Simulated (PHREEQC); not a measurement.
0.1 mol of Quartz (SiO2) is brought to equilibrium with 1 kg of water holding 0.03 mol/kgw NaCl, at 25 °C, the pH being set by adding NaOH or HCl. Oxygen alone is held at its pressure in air (log pO2 = -0.68). No CO2 enters from the air. Only these solids could form: Quartz.

Computed with PHREEQC (ion-association model, wateq4f.dat).

Q: Predict H3SiO4- (mol/kgw) at pH = 5.5, 5.8, 7.9, 9.7, 10.

A: 
```json
[
 {"pH": "5.5", "H3SiO4- (mol/kgw)": "5.75e-9"},
 {"pH": "5.8", "H3SiO4- (mol/kgw)": "1.15e-8"},
 {"pH": "7.9", "H3SiO4- (mol/kgw)": "1.44e-6"},
 {"pH": "9.7", "H3SiO4- (mol/kgw)": "9.11e-5"},
 {"pH": "10", "H3SiO4- (mol/kgw)": "0.000182"}
]
```
